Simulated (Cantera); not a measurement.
A Cantera script and what it prints.

```python
import numpy as np
import cantera as ct

gas_names = """
    NF3 BF3 N
""".split()
cond_names = """
    B(b) B(L)
""".split()


def load(file, names, dense=False):
    # The tables refer to 1 bar. Condensed volumes are neglected.
    table = {s.name: s for s in ct.Species.list_from_file(file)}
    out = []
    for n in names:
        d = dict(table[n].input_data)
        d["thermo"] = dict(d["thermo"], **{"reference-pressure": 1e5})
        if dense:
            d["equation-of-state"] = {"model": "constant-volume", "density": "1e6 g/cm^3"}
        out.append(ct.Species.from_dict(d))
    return out


species = {s.name: s for s in load("nasa_gas.yaml", gas_names) + load("nasa_condensed.yaml", cond_names)}
# Each term lists the table entries of one substance; the one whose range holds T is used.
reactions = {
    'B + NF3(g) = BF3(g) + N(g)':
        [(-1, ['B(b)', 'B(L)']), (-1, ['NF3']), (1, ['BF3']), (1, ['N'])],
}


def pick(names, T):
    return next(species[n] for n in names if species[n].thermo.min_temp <= T <= species[n].thermo.max_temp)


results = []
for label, terms in reactions.items():
    print(label)
    print("     T/K   dH/kJ  dS/(J/K)   dG/kJ   log10 K")
    for T in [800, 950, 1100, 1250, 1400, 1550, 1700, 1850]:
        used = [(nu, pick(names, T)) for nu, names in terms]
        dH = sum(nu * s.thermo.h(T) for nu, s in used) / 1e6
        dS = sum(nu * s.thermo.s(T) for nu, s in used) / 1e3
        dG = dH - T * dS / 1e3
        logK = -dG * 1e6 / (ct.gas_constant * T * np.log(10))
        results.append((label, T, dH, dS, dG, logK, [s.name for _, s in used]))
        print(f"{T:8g} {dH:8.1f} {dS:8.1f} {dG:8.1f} {logK:8.2f}")
```

Output:

```
B + NF3(g) = BF3(g) + N(g)
     T/K   dH/kJ  dS/(J/K)   dG/kJ   log10 K
     800   -532.8    139.1   -644.1    42.05
     950   -534.0    137.7   -664.8    36.55
    1100   -535.3    136.4   -685.4    32.55
    1250   -536.7    135.2   -705.8    29.49
    1400   -538.3    134.0   -726.0    27.09
    1550   -540.0    132.9   -746.0    25.14
    1700   -541.7    131.8   -765.8    23.53
    1850   -543.6    130.8   -785.5    22.18
```

Standard-state values (1 bar) from the NASA 1993 polynomials, evaluated with Cantera. Condensed species are held in their standard states even where they would react or evaporate.
